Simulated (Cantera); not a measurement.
A freely propagating, adiabatic, planar premixed flame of 11.1 % CH4, 0.376 % H2, 18.6 % O2, 70.0 % N2, unburnt at 525 K and 1.00 bar; mixture-averaged transport, grid criteria slope 0.08 and curve 0.16, no radiation.

Detailed kinetics in Cantera: GRI-Mech 3.0 (53 species, 325 reactions). Burning velocities carry a grid error of a few per cent, more on coarse grids.

Question: Predict: laminar burning velocity; thermal thickness; peak x(H2O2); peak x(CH2O); peak x(H).

Answer: 
```
Property                     Result
------------------------  ---------
laminar burning velocity  94.4 cm/s
thermal thickness          0.357 mm
peak x(H2O2)                1.25e-5
peak x(CH2O)                0.00116
peak x(H)                    0.0106
```
